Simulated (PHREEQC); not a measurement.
Predominance of Fe at 25 °C: total Fe 7e-06 mol/kgw, in an inert sodium salt; pH is set by adding NaOH or an inert acid, and the ionic strength runs from 0.010 to 0.15 mol/kgw over the map. No CO2 enters from the air. The second axis is pe, inside the stability field of water, with full redox equilibrium. Only these solids could form: Goethite, Magnetite.  Each point names the form that holds most of the Fe.

Computed with PHREEQC (ion-association model, wateq4f.dat).

At pe = -4, how does the predominant form change with pH (grid from 5 to 13, step 1)?

Fe+2 at pH 5 to 6; Magnetite (solid) at pH 7 to 10; Goethite (solid) at pH 11 to 13.

At pe = -3, how does the predominant form change with pH (grid from 4 to 13, step 1)?

Fe+2 at pH 4 to 6; Magnetite (solid) at pH 7 to 9; Goethite (solid) at pH 10 to 13.

Phases and species missing from the database can't appear, and slow reactions may keep a real system off this map.  Solid Fe(OH)2 and iron metal are not in the database.
